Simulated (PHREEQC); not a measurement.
A made-up water analysis in mmol/kgw, 25 °C, pH 3.53, pe 12.7:

```csv
constituent,mmol/kgw
Na,65.9
K,0.574
Ca,16.9
Mg,10.2
Cl,24.6
S(6),47.4
Br,1.88
Cu(2),0.516
```

Cl is adjusted to close the charge balance.
Valence states are taken as typed.

All values are PHREEQC results (ion-association model, phreeqc.dat), not measurements.

**Question.** Give the saturation index SI = log(IAP/K) of Gypsum (CaSO4:2H2O), Halite (NaCl), before anything precipitates. Which could form?

**Answer.** Gypsum +0.16; Halite -4.61. Supersaturated: Gypsum. (pH 3.53.)
